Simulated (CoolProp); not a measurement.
A single-stage vapour-compression cycle with the fluid: evaporating at 254.15 K (dew point), condensing at 324.15 K (bubble point), superheat 8 K, subcooling 0 K, compressor efficiency 0.6, no pressure losses. The same conditions are run with several fluids, on thermodynamics alone (safety and materials aside).

Model: reference Helmholtz-energy equation of state of each fluid (R236EA: Rui 2013; R245ca: Zhou 2016; R123: Younglove 1994; R410A: Lemmon 2003; fluoroethane (R161): Wu 2012; 1-butene: Lemmon 2005), in CoolProp. Blends and air are pseudo-pure fits.

| fluid | cooling COP | pressure ratio | discharge temperature (K) | refrigerating effect (kJ/kg) | volumetric capacity (kJ/m³) |
|---|---|---|---|---|---|
| R236EA | 1.45 | 14.6 | 346.6 | 96.3 | 219 |
| R245ca | 1.58 | 19.8 | 361.9 | 139 | 108 |
| R123 | 1.65 | 17.3 | 373.4 | 123 | 110 |
| R410A | 1.32 | 7.58 | 398.4 | 134 | 2050 |
| fluoroethane (R161) | 1.53 | 8.00 | 400.0 | 256 | 1320 |
| 1-butene | 1.60 | 10.2 | 370.2 | 256 | 406 |
